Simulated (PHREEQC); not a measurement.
PHREEQC input (ion-association model, wateq4f.dat):

```
SOLUTION 1
  temp 25
  units mol/kgw
  pH 7 charge
  K 0.0575
  Si 0.0011
  C(4) 0.00025
END
```

Output (species under 1e-10 mol/kgw left out):

```
Initial solution 1.

-----------------------------Solution composition------------------------------

	Elements           Molality       Moles

	C(4)              2.500e-04   2.500e-04
	K                 5.750e-02   5.750e-02
	Si                1.100e-03   1.100e-03

----------------------------Description of solution----------------------------

                                       pH  =  12.649      Charge balance
                                       pe  =   4.000
                        Activity of water  =   0.998
                 Ionic strength (mol/kgw)  =   5.813e-02
                       Mass of water (kg)  =   1.000e+00
                 Total alkalinity (eq/kg)  =   5.750e-02
                       Total CO2 (mol/kg)  =   2.500e-04
                       Temperature (°C)  =  25.00
                  Electrical balance (eq)  =  -1.679e-15
 Percent error, 100*(Cat-|An|)/(Cat+|An|)  =  -0.00
                               Iterations  =  11
                                  Total H  = 1.110709e+02
                                  Total O  = 5.556688e+01

----------------------------Distribution of species----------------------------

                                               Log       Log       Log    mole V
   Species          Molality    Activity  Molality  Activity     Gamma  cm³/mol

   OH-             5.552e-02   4.448e-02    -1.256    -1.352    -0.096     (0)
   H2O             5.551e+01   9.981e-01     1.744    -0.001     0.000     18.07
C(4)          2.500e-04
   CO3-2           2.493e-04   1.128e-04    -3.603    -3.948    -0.345     (0)
   HCO3-           6.588e-07   5.403e-07    -6.181    -6.267    -0.086     (0)
K             5.750e-02
   K+              5.750e-02   4.616e-02    -1.240    -1.336    -0.095     (0)
Si            1.100e-03
   H3SiO4-         7.138e-04   5.757e-04    -3.146    -3.240    -0.093     (0)
   H2SiO4-2        3.854e-04   1.743e-04    -3.414    -3.759    -0.345     (0)
   H4SiO4          8.654e-07   8.770e-07    -6.063    -6.057     0.006     (0)

------------------------------Saturation indices-------------------------------

  Phase               SI** log IAP   log K(298 K,   1 atm)

  Chalcedony       -2.50     -6.06   -3.55  SiO2
  CO2(g)          -11.10    -12.56   -1.47  CO2
  Cristobalite     -2.47     -6.06   -3.59  SiO2
  H2(g)           -33.30    -36.45   -3.15  H2
  H2O(g)           -1.51     -0.00    1.51  H2O
  O2(g)           -16.60    -19.49   -2.89  O2
  Quartz           -2.07     -6.06   -3.98  SiO2
  Silicagel        -3.04     -6.06   -3.02  SiO2
  SiO2(a)          -3.34     -6.06   -2.71  SiO2

**For a gas, SI = log10(fugacity). Fugacity = pressure * phi / 1 atm.
  For ideal gases, phi = 1.
```

No solid was allowed to form. Rows of some solids may be left out of the saturation table. The pe isn't typed and stays at its default of 4, so the indices of metals, sulfur and redox gases mean little.
